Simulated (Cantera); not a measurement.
**Reactions in the system Cl-H-Li-O**

Standard-state values (1 bar) from the NASA 1993 polynomials, evaluated with Cantera. Values are per mole of reaction as written; species without (g) are pure solids or liquids, kept so even where they would boil at 1 bar.

2 LiOH + Cl2(g) → 2 LiCl + 2 OH(g)

| T (K) | ΔH° (kJ) | ΔS° (J/K) | ΔG° (kJ) | log10 K | condensed phases |
|---|---|---|---|---|---|
| 575 | 234.2 | 183.1 | 128.9 | -11.71 | LiOH(s), LiCl(s) |
| 675 | 233.9 | 182.6 | 110.6 | -8.56 | LiOH(s), LiCl(s) |
| 775 | 190.6 | 124.5 | 94.2 | -6.35 | LiOH(l), LiCl(s) |
| 875 | 187.6 | 120.8 | 81.9 | -4.89 | LiOH(l), LiCl(s) |
| 975 | 225.0 | 163.3 | 65.8 | -3.53 | LiOH(l), LiCl(l) |
| 1075 | 222.8 | 161.1 | 49.6 | -2.41 | LiOH(l), LiCl(l) |

3 LiOH → 3 Li(g) + 3 H(g) + O3(g)

```tsv
T (K)	ΔH° (kJ)	ΔS° (J/K)	ΔG° (kJ)	log10 K	condensed phases
575	2725.9	866.1	2227.9	-202.39	LiOH(s)
675	2722.8	861.0	2141.6	-165.72	LiOH(s)
775	2654.8	769.5	2058.4	-138.73	LiOH(l)
875	2646.5	759.5	1981.9	-118.31	LiOH(l)
975	2638.4	750.7	1906.4	-102.13	LiOH(l)
1075	2630.3	742.8	1831.8	-89.00	LiOH(l)
```
